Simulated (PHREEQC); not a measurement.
PHREEQC input (ion-association model, phreeqc.dat):

```
SOLUTION 1
  temp 25
  units mol/kgw
  pH 7 charge
  F 0.0677
  Na 0.0057
  Si 3.4e-05
END
```

Output (species under 1e-08 mol/kgw left out):

```
Initial solution 1.

-----------------------------Solution composition------------------------------

	Elements           Molality       Moles

	F                 6.770e-02   6.770e-02
	Na                5.700e-03   5.700e-03
	Si                3.400e-05   3.400e-05

----------------------------Description of solution----------------------------

                                       pH  =   2.334      Charge balance
                                       pe  =   4.000
    Specific Conductance (µS/cm,  25°C)  = 2366
                        Density (g/cm³)  =   0.99781
                               Volume (L)  =   1.00368
                        Activity of water  =   0.999
                 Ionic strength (mol/kgw)  =   1.080e-02
                       Mass of water (kg)  =   1.000e+00
                 Total alkalinity (eq/kg)  =  -6.200e-02
                       Temperature (°C)  =  25.00
                  Electrical balance (eq)  =  -1.830e-18
 Percent error, 100*(Cat-|An|)/(Cat+|An|)  =  -0.00
                               Iterations  =  15
                                  Total H  = 1.110743e+02
                                  Total O  = 5.550622e+01

----------------------------Distribution of species----------------------------

                                               Log       Log       Log    mole V
   Species          Molality    Activity  Molality  Activity     Gamma  cm³/mol

   H+              5.087e-03   4.634e-03    -2.294    -2.334    -0.041      0.00
   H2O             5.551e+01   9.987e-01     1.744    -0.001     0.000     18.07
F             6.770e-02
   HF              5.491e-02   5.505e-02    -1.260    -1.259     0.001     12.50
   F-              8.834e-03   7.922e-03    -2.054    -2.101    -0.047     -1.25
   HF2-            1.862e-03   1.673e-03    -2.730    -2.776    -0.046     22.13
   SiF6-2          3.400e-05   2.241e-05    -4.469    -4.650    -0.181     42.84
   NaF             2.324e-05   2.330e-05    -4.634    -4.633     0.001      7.26
Na            5.700e-03
   Na+             5.677e-03   5.111e-03    -2.246    -2.292    -0.046     -1.37
   NaF             2.324e-05   2.330e-05    -4.634    -4.633     0.001      7.26
Si            3.400e-05
   SiF6-2          3.400e-05   2.241e-05    -4.469    -4.650    -0.181     42.84

------------------------------Saturation indices-------------------------------

  Phase               SI** log IAP   log K(298 K,   1 atm)

  Chalcedony       -9.34    -12.89   -3.55  SiO2
  H2(g)           -12.72    -15.82   -3.10  H2
  H2O(g)           -1.50     -0.00    1.50  H2O
  O2(g)           -57.85    -60.74   -2.89  O2
  Quartz           -8.91    -12.89   -3.98  SiO2
  SiO2(a)         -10.18    -12.89   -2.71  SiO2

**For a gas, SI = log10(fugacity). Fugacity = pressure * phi / 1 atm.
  For ideal gases, phi = 1.
```

No solid was allowed to form. SiF6-2 is the database's only silicon fluoride. Rows of some solids may be left out of the saturation table. The pe isn't typed and stays at its default of 4, so the indices of metals, sulfur and redox gases mean little. The printed conductance leaves out ions that have no diffusion coefficient in the database.
